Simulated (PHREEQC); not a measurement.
PHREEQC input (Pitzer model, pitzer.dat):

```
SOLUTION 1
  temp 25
  units mol/kgw
  pH 7 charge
  S(6) 0.26
  Na 0.52
  Cl 0.32
  K 0.32
  Si 0.00054
END
```

Output:

```
Initial solution 1.

-----------------------------Solution composition------------------------------

	Elements           Molality       Moles

	Cl                3.200e-01   3.200e-01
	K                 3.200e-01   3.200e-01
	Na                5.200e-01   5.200e-01
	S(6)              2.600e-01   2.600e-01
	Si                5.400e-04   5.400e-04

----------------------------Description of solution----------------------------

                                       pH  =   6.729      Charge balance
                                       pe  =   4.000
    Specific Conductance (µS/cm,  25°C)  = 61805
                        Density (g/cm³)  =   1.04293
                               Volume (L)  =   1.01717
                        Activity of water  =   0.980
                 Ionic strength (mol/kgw)  =   1.100e+00
                       Mass of water (kg)  =   1.000e+00
                 Total alkalinity (eq/kg)  =   2.978e-16
                       Temperature (°C)  =  25.00
                  Electrical balance (eq)  =  -2.086e-11
 Percent error, 100*(Cat-|An|)/(Cat+|An|)  =  -0.00
                               Iterations  =  10
                         Gamma iterations  =   4
                      Osmotic coefficient  =   0.78972
                         Density of water  =   0.99704
                                  Total H  = 1.110146e+02
                                  Total O  = 5.654838e+01

----------------------------Distribution of species----------------------------

                                                    MacInnes  MacInnes
                                MacInnes       Log       Log       Log    mole V
   Species          Molality    Activity  Molality  Activity     Gamma  cm³/mol

   H+              3.272e-07   1.868e-07    -6.485    -6.729    -0.243      0.00
   OH-             8.715e-08   5.310e-08    -7.060    -7.275    -0.215     -1.95
   H2O             5.551e+01   9.800e-01     1.744    -0.009     0.000     18.07
Cl            3.200e-01
   Cl-             3.200e-01   1.917e-01    -0.495    -0.717    -0.223     18.99
K             3.200e-01
   K+              3.200e-01   1.720e-01    -0.495    -0.764    -0.270      9.89
Na            5.200e-01
   Na+             5.200e-01   2.970e-01    -0.284    -0.527    -0.243     -0.25
S(6)          2.600e-01
   SO4-2           2.600e-01   2.206e-02    -0.585    -1.656    -1.071     19.49
   HSO4-           6.972e-07   3.925e-07    -6.157    -6.406    -0.249     41.14
Si            5.400e-04
   H4SiO4          5.391e-04   5.567e-04    -3.268    -3.254     0.014     52.08
   H3SiO4-         9.372e-07   4.394e-07    -6.028    -6.357    -0.329     28.93
   H2SiO4-2        3.063e-12   1.600e-13   -11.514   -12.796    -1.282     (0)

------------------------------Saturation indices-------------------------------

  Phase               SI** log IAP   log K(298 K,   1 atm)

  Arcanite         -1.31     -3.19   -1.88  K2SO4
  Chalcedony        0.31     -3.24   -3.55  SiO2
  Glaserite        -2.33     -6.13   -3.80  NaK3(SO4)2
  H2O(g)           -1.51     -0.01    1.50  H2O
  Halite           -2.83     -1.24    1.58  NaCl
  Mirabilite       -1.56     -2.80   -1.24  Na2SO4:10H2O
  Misenite        -47.28    -58.08  -10.81  K8H6(SO4)7
  Quartz            0.74     -3.24   -3.98  SiO2
  SiO2(a)          -0.58     -3.24   -2.66  SiO2
  Sylvite          -2.38     -1.48    0.90  KCl
  Thenardite       -2.41     -2.71   -0.30  Na2SO4

**For a gas, SI = log10(fugacity). Fugacity = pressure * phi / 1 atm.
  For ideal gases, phi = 1.
```

Precipitation was switched off in this run. In brines, pH and single-ion activities rest on the MacInnes convention. Rows of some solids may be left out of the saturation table. The pe isn't typed and stays at its default of 4, so the indices of metals, sulfur and redox gases mean little.
